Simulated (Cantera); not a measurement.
A Cantera script and what it prints.

```python
import numpy as np
import cantera as ct

gas_names = """
    C CH CH2 CH3 CH2OH CH3O CH4 CH3OH CN CO CO2 COOH C2 C2H CHCO,ketyl C2H2,acetylene C2H2,vinylidene
    CH2CO,ketene C2H3,vinyl CH3CN CH3CO,acetyl C2H4 C2H4O,ethylen CH3CHO,ethanal CH3COOH (HCOOH)2 C2H5
    C2H6 CH3OCH3 C2H5OH CCN CNC C2N2 C2O C3 C3H3,propargyl C3H4,allene C3H4,propyne C3H4,cyclo-
    C3H5,allyl C3H6,propylene C3H6,cyclo- C3H6O C3H7,n-propyl C3H7,i-propyl C3H8 C3H8O,1propanol
    C3H8O,2propanol C3O2 C4 C4H2 C4H4,1,3-cyclo- C4H6,butadiene C4H6,2-butyne C4H6,cyclo- C4H8,1-butene
    C4H8,cis2-buten C4H8,tr2-butene C4H8,isobutene C4H8,cyclo- (CH3COOH)2 C4H9,n-butyl C4H9,i-butyl
    C4H9,s-butyl C4H9,t-butyl C4H10,isobutane C4H10,n-butane C4N2 C5 C5H6,1,3cyclo- C5H8,cyclo-
    C5H10,1-pentene C5H10,cyclo- C5H11,pentyl C5H11,t-pentyl C5H12,n-pentane C5H12,i-pentane
    CH3C(CH3)2CH3 C6H2 C6H5,phenyl C6H5O,phenoxy C6H6 C6H5OH,phenol C6H10,cyclo- C6H12,1-hexene
    C6H12,cyclo- C6H13,n-hexyl C7H7,benzyl C7H8 C7H8O,cresol C7H14,1-heptene C7H15,n-heptyl
    C7H16,n-heptane C8H8,styrene C8H10,ethylbenz C8H16,1-octene C8H17,n-octyl C8H18,isooctane
    C8H18,n-octane C9H19,n-nonyl C10H8,naphthale C10H21,n-decyl C12H9,o-bipheny C12H10,bipheny H HCN HCO
    HCCN HNC HNCO HNO HNO2 HNO3 HO2 H2 HCHO,formaldehy HCOOH H2O H2O2 N NCO NH NH2 NH3 NH2OH NO NO2 NO3
    N2 N2H2 N2H4 N2O O OH O2 O3 Ti TiO TiO2
""".split()
cond_names = """
    C(gr) C6H6(L) C7H8(L) C8H18(L),n-octa H2O(s) H2O(L) Ti(a) Ti(b) Ti(L) TiC(s) TiC(L) TiN(s) TiN(L)
    TiO(a) TiO(b) TiO(L) TiO2(ru) TiO2(L) Ti2O3(a) Ti2O3(b) Ti2O3(L) Ti3O5(a) Ti3O5(b) Ti3O5(L) Ti4O7(s)
    Ti4O7(L)
""".split()


def load(file, names, dense=False):
    # The tables refer to 1 bar. Condensed volumes are neglected.
    table = {s.name: s for s in ct.Species.list_from_file(file)}
    out = []
    for n in names:
        d = dict(table[n].input_data)
        d["thermo"] = dict(d["thermo"], **{"reference-pressure": 1e5})
        if dense:
            d["equation-of-state"] = {"model": "constant-volume", "density": "1e6 g/cm^3"}
        out.append(ct.Species.from_dict(d))
    return out


gas = ct.Solution(thermo="ideal-gas", species=load("nasa_gas.yaml", gas_names))
cond = {s.name: ct.Solution(thermo="fixed-stoichiometry", species=[s], name=s.name)
        for s in load("nasa_condensed.yaml", cond_names, dense=True)}
atoms = {
    'Ti(OiPr)4': {'Ti': 1, 'C': 12, 'H': 28, 'O': 4},
    'O2': {'O': 2},
    'N2': {'N': 2},
    'H2': {'H': 2},
}
top_T = {'C(gr)': 4500}  # K; cautious upper limits of use, not melting points


def equilibrate(T, P, feed):
    n = {}
    for name, mol in feed.items():
        for a, k in atoms[name].items():
            n[a] = n.get(a, 0.0) + k * mol
    gas.TPX = T, P, n
    mass = sum(n.values()) * gas.mean_molecular_weight
    gas.equilibrate("TP")
    valid = [c for c in cond.values() if c.min_temp <= T <= top_T.get(c.name, c.max_temp)]
    mix = ct.Mixture([(gas, mass / gas.mean_molecular_weight)] + [(c, 0.0) for c in valid])
    mix.T, mix.P = T, P
    mix.equilibrate("TP", solver="vcs", rtol=1e-11, max_steps=5000)
    return mix


results = []
feed = {'Ti(OiPr)4': 1, 'O2': 4.4, 'N2': 30, 'H2': 63}  # mol
T = 1023.15  # K
for P in [10, 28, 77, 220, 600, 1700, 4600, 13000, 36000, 100000]:
    mix = equilibrate(T, P, feed)
    results.append((T, P, feed, dict(zip(mix.species_names, mix.species_moles))))

top = {s: max(r[3][s] / sum(r[3][g] for g in gas_names) for r in results) for s in gas_names}
cols = sorted((s for s in top if top[s] > 1e-05), key=lambda s: -top[s])[:6]
seen = [c for c in cond_names if any(r[3].get(c, 0) > 1e-12 for r in results)]
print("log10 of partial pressures in bar; condensed amounts in mol")
print(f"{'P/Pa':>10s}" + "".join(f"{s[:9]:>10s}" for s in cols + seen))
for T, P, feed, n in results:
    ng = sum(n[g] for g in gas_names)
    print(f"{P:10.4g}" + "".join(f"{np.log10(max(n[s] / ng * P / 1e5, 1e-99)):10.3f}" for s in cols)
          + "".join(f"{n.get(c, 0):10.4g}" for c in seen))
```

Output:

```
log10 of partial pressures in bar; condensed amounts in mol
      P/Pa        H2        N2        CO       CH4       H2O       CO2     C(gr)    TiN(s)  TiO2(ru)  Ti4O7(s)
        10    -4.188    -4.601    -4.995   -10.369    -8.880    -9.571         0    0.5439         0     0.114
        28    -3.741    -4.154    -4.548    -9.155    -8.305    -8.996         0    0.5441         0     0.114
        77    -3.302    -3.715    -4.109    -7.963    -7.740    -8.431         0    0.5437         0    0.1141
       220    -2.843    -3.252    -3.686    -6.812    -7.093    -7.821    0.9465         0         0      0.25
       600    -2.407    -2.816    -3.260    -5.939    -6.231    -6.968     1.191         0         1         0
      1700    -1.955    -2.363    -2.809    -5.035    -5.327    -6.065     1.174         0         1         0
      4600    -1.523    -1.930    -2.379    -4.172    -4.466    -5.205     1.131         0         1         0
   1.3e+04    -1.075    -1.477    -1.934    -3.275    -3.573    -4.316     1.006         0         1         0
   3.6e+04    -0.639    -1.030    -1.509    -2.404    -2.712    -3.466    0.6642         0         1         0
     1e+05    -0.212    -0.576    -1.112    -1.574    -1.861    -2.645         0         0         1         0
```

Cantera equilibrium calculation (NASA polynomials, part measured and part estimated; ideal gas, pure solids and liquids). The feed counts by its element totals alone. Mutual solubility and eutectic melting of coexisting phases are not modelled. TiN: taken at fixed stoichiometry. Condensed phases not in the tables: Magnéli phases beyond Ti4O7. Gases not in the tables: TiO(OH)2.
